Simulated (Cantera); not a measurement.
Standard-state values (1 bar) from the NASA 1993 polynomials, evaluated with Cantera. Values are per mole of reaction as written; species without (g) are pure solids or liquids, kept so even where they would boil at 1 bar. VO: taken at fixed stoichiometry.

### Question
Between 375 and 1875 K, where is each reaction favourable under standard conditions?
- 5 V2O4 + 2 NH3(g) = 10 VO + 2 NO2(g) + 3 H2O2(g)

### Answer
- 5 V2O4 + 2 NH3(g) = 10 VO + 2 NO2(g) + 3 H2O2(g): ΔG° is 2322 kJ at 375 K and 1583 kJ at 1875 K; it stays positive (K < 1). ΔH° is 1940 kJ and ΔS° 191 J/K at 1875 K.
